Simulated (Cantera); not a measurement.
**Reactions in the system F-H-K**

Cantera with NASA thermochemical tables; ideal gases at 1 bar, condensed phases pure. Values are per mole of reaction as written; species without (g) are pure solids or liquids, kept so even where they would boil at 1 bar.

2 K + H2(g) + 2 F2(g) → 2 KHF2

```
T (K)  ΔH° (kJ)  ΔS° (J/K)  ΔG° (kJ)  log10 K  condensed phases
-----  --------  ---------  --------  -------  ----------------
300     -1862.6     -457.4   -1725.4   300.41     K(s), KHF2(s)
525     -1827.0     -387.3   -1623.6   161.54     K(l), KHF2(l)
625     -1822.0     -378.7   -1585.3   132.49     K(l), KHF2(l)
725     -1817.2     -371.5   -1547.8   111.52     K(l), KHF2(l)
825     -1812.4     -365.4   -1511.0    95.67     K(l), KHF2(l)
925     -1807.8     -360.1   -1474.7    83.28     K(l), KHF2(l)
1025    -1803.4     -355.6   -1439.0    73.33     K(l), KHF2(l)
1125    -1799.3     -351.7   -1403.6    65.17     K(l), KHF2(l)
1225    -1795.5     -348.5   -1368.6    58.36     K(l), KHF2(l)
1325    -1792.1     -345.9   -1333.9    52.58     K(l), KHF2(l)
```

K + H(g) + F2(g) → KHF2

| T (K) | ΔH° (kJ) | ΔS° (J/K) | ΔG° (kJ) | log10 K | condensed phases |
|---|---|---|---|---|---|
| 300 | -1149.3 | -278.1 | -1065.9 | 185.58 | K(s), KHF2(s) |
| 525 | -1132.9 | -246.5 | -1003.5 | 99.84 | K(l), KHF2(l) |
| 625 | -1131.0 | -243.3 | -979.0 | 81.82 | K(l), KHF2(l) |
| 725 | -1129.2 | -240.6 | -954.8 | 68.79 | K(l), KHF2(l) |
| 825 | -1127.5 | -238.3 | -930.8 | 58.93 | K(l), KHF2(l) |
| 925 | -1125.7 | -236.4 | -907.1 | 51.22 | K(l), KHF2(l) |
| 1025 | -1124.1 | -234.7 | -883.6 | 45.03 | K(l), KHF2(l) |
| 1125 | -1122.6 | -233.3 | -860.2 | 39.94 | K(l), KHF2(l) |
| 1225 | -1121.2 | -232.1 | -836.9 | 35.68 | K(l), KHF2(l) |
| 1325 | -1120.0 | -231.2 | -813.7 | 32.08 | K(l), KHF2(l) |

KHF2 → HF(g) + K + F(g)

```json
[
 {"T (K)": "300", "ΔH° (kJ)": "738.1", "ΔS° (J/K)": "293.1", "ΔG° (kJ)": "650.2", "log10 K": "-113.21", "condensed phases": "KHF2(s), K(s)"},
 {"T (K)": "525", "ΔH° (kJ)": "721.2", "ΔS° (J/K)": "260.4", "ΔG° (kJ)": "584.5", "log10 K": "-58.15", "condensed phases": "KHF2(l), K(l)"},
 {"T (K)": "625", "ΔH° (kJ)": "718.9", "ΔS° (J/K)": "256.4", "ΔG° (kJ)": "558.7", "log10 K": "-46.69", "condensed phases": "KHF2(l), K(l)"},
 {"T (K)": "725", "ΔH° (kJ)": "716.5", "ΔS° (J/K)": "252.8", "ΔG° (kJ)": "533.2", "log10 K": "-38.42", "condensed phases": "KHF2(l), K(l)"},
 {"T (K)": "825", "ΔH° (kJ)": "714.2", "ΔS° (J/K)": "249.8", "ΔG° (kJ)": "508.1", "log10 K": "-32.17", "condensed phases": "KHF2(l), K(l)"},
 {"T (K)": "925", "ΔH° (kJ)": "711.8", "ΔS° (J/K)": "247.1", "ΔG° (kJ)": "483.3", "log10 K": "-27.29", "condensed phases": "KHF2(l), K(l)"},
 {"T (K)": "1025", "ΔH° (kJ)": "709.5", "ΔS° (J/K)": "244.8", "ΔG° (kJ)": "458.7", "log10 K": "-23.37", "condensed phases": "KHF2(l), K(l)"},
 {"T (K)": "1125", "ΔH° (kJ)": "707.4", "ΔS° (J/K)": "242.8", "ΔG° (kJ)": "434.3", "log10 K": "-20.16", "condensed phases": "KHF2(l), K(l)"},
 {"T (K)": "1225", "ΔH° (kJ)": "705.4", "ΔS° (J/K)": "241.1", "ΔG° (kJ)": "410.1", "log10 K": "-17.49", "condensed phases": "KHF2(l), K(l)"},
 {"T (K)": "1325", "ΔH° (kJ)": "703.6", "ΔS° (J/K)": "239.6", "ΔG° (kJ)": "386.1", "log10 K": "-15.22", "condensed phases": "KHF2(l), K(l)"}
]
```
